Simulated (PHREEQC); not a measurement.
PHREEQC input (ion-association model, wateq4f.dat):

```
SOLUTION_MASTER_SPECIES
  An  An-  0  An  62.0  # stands for a non-complexing anion
SOLUTION_SPECIES
  An- = An-
    -log_k 0
    -gamma 3.0 0
PHASES
  Fix_H+
    H+ = H+
    -log_k 0
SOLUTION 1
  temp 25
  units mmol/kgw
  pH 7 charge
  Cl 0.086
  Cd 0.043
  Na 10
  An 10
END
SELECTED_OUTPUT 1
  -reset false
  -pH true
  -pe true
  -ionic_strength true
  -water true
  -totals Cd Cl Na
  -molalities Hfo_wOH Hfo_wOH2+ Hfo_wO- Hfo_sOH Hfo_sOH2+ Hfo_sO- Hfo_sOCd+ Hfo_wOCd+
  -saturation_indices Cd(OH)2 CdOHCl Halite
USER_PUNCH 1
  -headings sigma psi
  10 PUNCH EDL("sigma", "Hfo"), EDL("psi", "Hfo")
PRINT
  -reset false
USE solution 1
SURFACE 1
  Hfo_wOH 0.000853933 600 0.38
  Hfo_sOH 2.13483e-05
EQUILIBRIUM_PHASES 1
  Fix_H+ -4 HAn 10
    -force_equality true
  O2(g) -0.68 10
END
# ... the last block is repeated for the other 16 points of pH, with NaOH or the acid as the point needs
```

Selected output (columns that matter, 17 of 17 rows; pH added in front):

```
pH	mu	Cd	Cl	Na	m_Hfo_wOH	m_Hfo_wOH2+	m_Hfo_wO-	m_Hfo_sOH	m_Hfo_sOH2+	si_Cd(OH)2	si_CdOHCl	si_Halite	sigma	psi
4	0.010495	4.2995e-05	8.6e-05	0.01	0.00034164	0.00050702	5.2735e-06	8.5387e-06	1.2672e-05	-10.202	-8.1855	-7.7405	0.21766	0.18448
4.5	0.010354	4.2959e-05	8.6e-05	0.01	0.00045704	0.00038445	1.2447e-05	1.1404e-05	9.5928e-06	-9.2017	-7.6845	-7.74	0.16138	0.16949
5	0.010273	4.2696e-05	8.6e-05	0.01	0.00054383	0.00028644	2.3653e-05	1.3406e-05	7.0608e-06	-8.2037	-7.1864	-7.7397	0.11409	0.15194
5.5	0.010217	4.098e-05	8.6e-05	0.01	0.0006004	0.0002151	3.8393e-05	1.3616e-05	4.878e-06	-7.2211	-6.7036	-7.7394	0.077336	0.13226
6	0.010163	3.4298e-05	8.6e-05	0.01	0.0006332	0.00016475	5.575e-05	9.5537e-06	2.4858e-06	-6.298	-6.2802	-7.739	0.05051	0.1109
6.5	0.010112	2.4796e-05	8.6e-05	0.01	0.00064842	0.0001302	7.3978e-05	3.4084e-06	6.8438e-07	-5.4386	-5.9204	-7.7385	0.031623	0.08798
7	0.01008	1.5717e-05	8.6e-05	0.010011	0.00064962	0.00010694	9.04e-05	7.8999e-07	1.3005e-07	-4.6365	-5.6181	-7.7377	0.018557	0.063504
7.5	0.01008	4.6883e-06	8.6e-05	0.010054	0.00064167	8.9596e-05	0.00010528	3.2205e-07	4.4967e-08	-4.1625	-5.6437	-7.7355	0.0095734	0.038157
8	0.010085	6.4802e-07	8.6e-05	0.01008	0.00063654	7.9943e-05	0.00011611	2.6114e-07	3.2797e-08	-4.0238	-6.0049	-7.7343	0.0026122	0.011301
8.5	0.010094	7.3463e-08	8.6e-05	0.010098	0.0006334	7.3392e-05	0.00012523	2.5326e-07	2.9345e-08	-3.9753	-6.4564	-7.7336	-0.0037798	-0.016207
9	0.01011	8.4782e-09	8.6e-05	0.010124	0.00062921	6.6639e-05	0.0001361	2.5086e-07	2.6568e-08	-3.9321	-6.9133	-7.7325	-0.011216	-0.043476
9.5	0.010147	1.1183e-09	8.6e-05	0.010172	0.00062168	5.8236e-05	0.00015203	2.4778e-07	2.3211e-08	-3.8734	-7.3547	-7.7306	-0.021515	-0.0699
10	0.010241	2.1406e-10	8.6e-05	0.010284	0.00060703	4.761e-05	0.0001773	2.4193e-07	1.8975e-08	-3.7859	-7.7674	-7.7262	-0.036713	-0.094915
10.5	0.010508	8.9224e-11	8.6e-05	0.010578	0.00057884	3.5228e-05	0.00021788	2.3069e-07	1.404e-08	-3.6551	-8.1371	-7.715	-0.059136	-0.11798
11	0.011313	8.7023e-11	8.6e-05	0.011422	0.00052685	2.2502e-05	0.00028259	2.0997e-07	8.968e-09	-3.4605	-8.444	-7.6847	-0.09192	-0.13846
11.5	0.013826	1.5409e-10	8.5999e-05	0.013992	0.00043441	1.119e-05	0.00038634	1.7313e-07	4.4596e-09	-3.1571	-8.6451	-7.6052	-0.14064	-0.15504
12	0.021944	5.4389e-10	8.5999e-05	0.022195	0.00028029	3.282e-06	0.00054837	1.1171e-07	1.308e-09	-2.6247	-8.6241	-7.4271	-0.21259	-0.16437
```
